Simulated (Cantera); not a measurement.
An adiabatic, constant-volume homogeneous reactor starts with C₂H₄ : O₂ : N₂ = 1 : 1.3 : 4.9 (molar parts), equivalence ratio 2.3, at 1325 K and 0.480 bar.

Computed with Cantera and GRI-Mech 3.0 (53 species, 325 reactions). GRI-Mech 3.0 was tuned for natural gas; its chemistry of ethylene as a main component is partial and can be far from experiment.

Question: Predict: time of steepest temperature rise; temperature at 0.100 s; equilibrium temperature; x(O₂) at 0.100 s; x(N₂O) at 0.100 s; x(O) at 0.100 s.

Answer: time of steepest temperature rise: 0.137 ms
temperature at 0.100 s: 2789 K
equilibrium temperature: 2789 K
x(O₂) at 0.100 s: 4.08e-5 (gas-phase equilibrium 4.08e-5)
x(N₂O) at 0.100 s: 2.20e-8 (gas-phase equilibrium 2.20e-8)
x(O) at 0.100 s: 0.000297 (gas-phase equilibrium 0.000297)
